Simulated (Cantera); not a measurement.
Source: NASA polynomial tables (part measured, part estimated), evaluated in Cantera. Values are per mole of reaction as written; species without (g) are pure solids or liquids, kept so even where they would boil at 1 bar. NbO: taken at fixed stoichiometry.

Between 300 and 1198 K, where is each reaction favourable under standard conditions?
- H2O2(g) + Nb = NbO + H2O(g)


- H2O2(g) + Nb = NbO + H2O(g): ΔG° is -514 kJ at 300 K and -486 kJ at 1198 K; it stays negative (K > 1). ΔH° is -522 kJ and ΔS° -30 J/K at 1198 K.
